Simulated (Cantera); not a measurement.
Charge: 1 mol TiN, 0.19 mol C, 0.023 mol N2, held at 1425 °C and 5.00 mbar.

These are equilibrium values from Cantera (NASA tables, ideal gas, pure condensed phases), not measurements of a reactor. Candidate condensed phases: C, Ti, TiC, TiN; 13 gas species. Mutual solubility and eutectic melting of coexisting phases are not modelled. TiN, TiC: taken at fixed stoichiometry. Condensed phases not in the tables: solid solutions among these carbides, nitrides and lower oxides. The numbers say what is thermodynamically allowed, not how fast it happens.

Base state: N2 1.00 (mole fractions); condensed: TiC(s) + TiN(s).

### Question
What changes in the equilibrium state with this change: temperature from 1425 °C to 2350 °C?

### Answer
| species | before | after |
|---|---|---|
| N2 | 1.00 | 0.693 |
| Ti | <1e-9 | 0.307 |
| CN | 1.52e-8 | 1.51e-5 |
| N | <1e-9 | 1.02e-5 |
| TiC(s), mol | 0.190 | 0.190 |
| TiN(s), mol | 0.810 | 0.743 |
